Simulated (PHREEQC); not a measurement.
PHREEQC input (Pitzer model, pitzer.dat):

```
SOLUTION 1
  temp 30
  units mol/kgw
  pH 7 charge
  Cl 0.0036
  Mg 0.0103
  C(4) 0.0031
  Na 0.0031
  S(6) 0.0085
END
```

Output (species under 1e-10 mol/kgw left out):

```
Initial solution 1.

-----------------------------Solution composition------------------------------

	Elements           Molality       Moles

	C(4)              3.100e-03   3.100e-03
	Cl                3.600e-03   3.600e-03
	Mg                1.030e-02   1.030e-02
	Na                3.100e-03   3.100e-03
	S(6)              8.500e-03   8.500e-03

----------------------------Description of solution----------------------------

                                       pH  =   7.897      Charge balance
                                       pe  =   4.000
    Specific Conductance (µS/cm,  30°C)  = 2659
                        Density (g/cm³)  =   0.99704
                               Volume (L)  =   1.00443
                        Activity of water  =   1.000
                 Ionic strength (mol/kgw)  =   4.240e-02
                       Mass of water (kg)  =   1.000e+00
                 Total alkalinity (eq/kg)  =   3.100e-03
                       Total CO2 (mol/kg)  =   3.100e-03
                       Temperature (°C)  =  30.00
                  Electrical balance (eq)  =   1.470e-13
 Percent error, 100*(Cat-|An|)/(Cat+|An|)  =   0.00
                               Iterations  =  11
                         Gamma iterations  =   3
                      Osmotic coefficient  =   0.81121
                         Density of water  =   0.99564
                                  Total H  = 1.110154e+02
                                  Total O  = 5.554946e+01

----------------------------Distribution of species----------------------------

                                                    MacInnes  MacInnes
                                MacInnes       Log       Log       Log    mole V
   Species          Molality    Activity  Molality  Activity     Gamma  cm³/mol

   OH-             1.452e-06   1.157e-06    -5.838    -5.937    -0.099     -3.73
   H+              1.534e-08   1.269e-08    -7.814    -7.897    -0.083      0.00
   H2O             5.551e+01   9.996e-01     1.744    -0.000     0.000     18.09
C(4)          3.100e-03
   HCO3-           2.975e-03   2.434e-03    -2.527    -2.614    -0.087     25.31
   CO2             6.386e-05   6.421e-05    -4.195    -4.192     0.002     34.68
   MgCO3           3.907e-05   3.907e-05    -4.408    -4.408     0.000    -17.09
   CO3-2           2.235e-05   9.654e-06    -4.651    -5.015    -0.365     -2.62
Cl            3.600e-03
   Cl-             3.600e-03   2.969e-03    -2.444    -2.527    -0.084     18.36
Mg            1.030e-02
   Mg+2            1.026e-02   4.443e-03    -1.989    -2.352    -0.363    -21.52
   MgCO3           3.907e-05   3.907e-05    -4.408    -4.408     0.000    -17.09
   MgOH+           1.007e-06   8.347e-07    -5.997    -6.078    -0.081     (0)
Na            3.100e-03
   Na+             3.100e-03   2.621e-03    -2.509    -2.582    -0.073     -0.99
S(6)          8.500e-03
   SO4-2           8.500e-03   3.322e-03    -2.071    -2.479    -0.408     15.78
   HSO4-           5.583e-09   4.619e-09    -8.253    -8.335    -0.082     40.74

------------------------------Saturation indices-------------------------------

  Phase               SI** log IAP   log K(303 K,   1 atm)

  Bischofite      -11.94     -7.41    4.53  MgCl2:6H2O
  Brucite          -3.40    -14.23  -10.82  Mg(OH)2
  Burkeite        -24.69    -25.46   -0.77  Na6CO3(SO4)2
  CO2(g)           -2.67     -4.19   -1.52  CO2
  Epsomite         -3.02     -4.83   -1.81  MgSO4:7H2O
  H2O(g)           -1.38     -0.00    1.38  H2O
  Halite           -6.70     -5.11    1.59  NaCl
  Hexahydrite      -3.25     -4.83   -1.58  MgSO4:6H2O
  Kieserite        -4.47     -4.83   -0.36  MgSO4:H2O
  Leonhardite      -3.94     -4.83   -0.89  MgSO4:4H2O
  Magnesite         0.48     -7.37   -7.85  MgCO3
  MgCl2_2H2O      -21.55     -7.41   14.15  MgCl2:2H2O
  MgCl2_4H2O      -14.29     -7.41    6.88  MgCl2:4H2O
  Mirabilite       -6.61     -7.64   -1.03  Na2SO4:10H2O
  Nahcolite        -4.75    -15.49  -10.74  NaHCO3
  Natron           -9.36    -10.18   -0.82  Na2CO3:10H2O
  Pentahydrite     -3.55     -4.83   -1.28  MgSO4:5H2O
  Thenardite       -7.32     -7.64   -0.32  Na2SO4
  Trona           -14.29    -25.67  -11.38  Na3H(CO3)2:2H2O

**For a gas, SI = log10(fugacity). Fugacity = pressure * phi / 1 atm.
  For ideal gases, phi = 1.
```

This is a speciation only: nothing precipitates in the calculation. Saturation is exceeded, for instance for Magnesite (slow to form); the values hold only as long as no solid forms. Rows of some solids may be left out of the saturation table. The pe isn't typed and stays at its default of 4, so the indices of metals, sulfur and redox gases mean little.
